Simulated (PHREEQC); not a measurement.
Part of a PHREEQC output (Pitzer model, pitzer.dat) (species under 1e-09 mol/kgw left out):

```
Initial solution 1.

-----------------------------Solution composition------------------------------

	Elements           Molality       Moles

	B                 1.286e-03   1.286e-03
	Ca                2.545e-03   2.545e-03
	Cl                2.634e-03   2.634e-03
	K                 3.069e-03   3.069e-03
	Mg                1.740e-03   1.740e-03
	Na                2.936e-01   2.936e-01
	S(6)              5.902e-02   5.902e-02
	Sr                3.059e-04   3.059e-04

----------------------------Description of solution----------------------------

                                       pH  =   3.400
                                       pe  =   4.000
    Specific Conductance (µS/cm,  25°C)  = 17490
                        Density (g/cm³)  =   1.00908
                               Volume (L)  =   1.00378
                        Activity of water  =   0.994
                 Ionic strength (mol/kgw)  =   2.762e-01
                       Mass of water (kg)  =   1.000e+00
                 Total alkalinity (eq/kg)  =  -1.254e-03
                       Temperature (°C)  =  25.00
                  Electrical balance (eq)  =   1.864e-01
 Percent error, 100*(Cat-|An|)/(Cat+|An|)  =  43.71
                               Iterations  =   9
                         Gamma iterations  =   3
                      Osmotic coefficient  =   0.84591
                         Density of water  =   0.99704
                                  Total H  = 1.110175e+02
                                  Total O  = 5.574617e+01

----------------------------Distribution of species----------------------------

                                                    MacInnes  MacInnes
                                MacInnes       Log       Log       Log    mole V
   Species          Molality    Activity  Molality  Activity     Gamma  cm³/mol

   H+              5.939e-04   3.981e-04    -3.226    -3.400    -0.174      0.00
   H2O             5.551e+01   9.945e-01     1.744    -0.002     0.000     18.07
B             1.286e-03
   B(OH)3          1.286e-03   1.218e-03    -2.891    -2.914    -0.024     39.23
   B(OH)4-         2.918e-09   1.754e-09    -8.535    -8.756    -0.221     (0)
Ca            2.545e-03
   Ca+2            2.545e-03   3.665e-04    -2.594    -3.436    -0.842    -17.09
Cl            2.634e-03
   Cl-             2.634e-03   1.825e-03    -2.579    -2.739    -0.159     18.53
K             3.069e-03
   K+              3.069e-03   2.087e-03    -2.513    -2.681    -0.168      9.41
Mg            1.740e-03
   Mg+2            1.740e-03   2.927e-04    -2.759    -3.534    -0.774    -20.81
Na            2.936e-01
   Na+             2.936e-01   2.036e-01    -0.532    -0.691    -0.159     -0.84
S(6)          5.902e-02
   SO4-2           5.836e-02   1.225e-02    -1.234    -1.912    -0.678     16.89
   HSO4-           6.597e-04   4.647e-04    -3.181    -3.333    -0.152     40.72
Sr            3.059e-04
   Sr+2            3.059e-04   4.412e-05    -3.514    -4.355    -0.841    -16.85

------------------------------Saturation indices-------------------------------

  Phase               SI** log IAP   log K(298 K,   1 atm)

  Arcanite         -5.39     -7.27   -1.88  K2SO4
  Bischofite      -13.62     -9.03    4.59  MgCl2:6H2O
  Borax           -18.72     -6.25   12.46  Na2(B4O5(OH)4):8H2O
  Boric_acid,s     -2.88     -2.91   -0.03  B(OH)3
  Brucite         -13.85    -24.73  -10.88  Mg(OH)2
  Carnallite      -18.87    -14.44    4.42  KMgCl3:6H2O
  Celestite         0.39     -6.27   -6.66  SrSO4
  Epsomite         -3.61     -5.46   -1.85  MgSO4:7H2O
  Glaserite        -8.75    -12.56   -3.80  NaK3(SO4)2
  Glauberite       -3.29     -8.64   -5.35  Na2Ca(SO4)2
  Goergeyite       -4.65    -34.01  -29.37  K2Ca5(SO4)6H2O
  Gypsum           -0.75     -5.35   -4.60  CaSO4:2H2O
  H2O(g)           -1.51     -0.00    1.50  H2O
  Halite           -5.01     -3.43    1.58  NaCl
  Hexahydrite      -3.89     -5.46   -1.57  MgSO4:6H2O
  K2B4O7:4H2O     -24.12    -10.22   13.91  K2B4O7:4H2O
  Kainite         -10.68    -10.87   -0.19  KMgClSO4:3H2O
  KB5O8:4H2O      -18.52    -13.85    4.67  KB5O8:4H2O
  Kieserite        -5.18     -5.45   -0.27  MgSO4:H2O
  Leonhardite      -4.57     -5.46   -0.89  MgSO4:4H2O
  Leonite          -8.75    -12.73   -3.98  K2Mg(SO4)2:4H2O
  MgCl2_2H2O      -23.57     -9.02   14.56  MgCl2:2H2O
  MgCl2_4H2O      -16.00     -9.02    6.98  MgCl2:4H2O
  Mirabilite       -2.08     -3.32   -1.24  Na2SO4:10H2O
  Misenite        -44.42    -55.23  -10.81  K8H6(SO4)7
  NaB5O8:5H2O     -17.75    -11.86    5.89  NaB5O8:5H2O
  NaBO2:4H2O       -9.78     -0.21    9.57  NaBO2:4H2O
  Pentahydrite     -4.17     -5.46   -1.28  MgSO4:5H2O
  Polyhalite       -9.67    -23.42  -13.74  K2MgCa2(SO4)4:2H2O
  Portlandite     -19.44    -24.63   -5.19  Ca(OH)2
  Schoenite        -8.40    -12.73   -4.33  K2Mg(SO4)2:6H2O
  Sylvite          -6.32     -5.42    0.90  KCl
  Syngenite        -6.19    -12.62   -6.43  K2Ca(SO4)2:H2O
  Thenardite       -2.99     -3.29   -0.30  Na2SO4

**For a gas, SI = log10(fugacity). Fugacity = pressure * phi / 1 atm.
  For ideal gases, phi = 1.
```

**Question.** What share of the S does its main species hold, and what mean charge does dissolved S carry?

**Answer.** SO4-2 holds 99 % of the S; over all its species the charge per S is -1.99.

No solid was allowed to form. The solution is supersaturated, for example in Celestite, so a real one may precipitate; this is no full list. Species that the database lacks are ignored. Rows of some solids may be left out of the saturation table. The pe isn't typed and stays at its default of 4, so the indices of metals, sulfur and redox gases mean little.
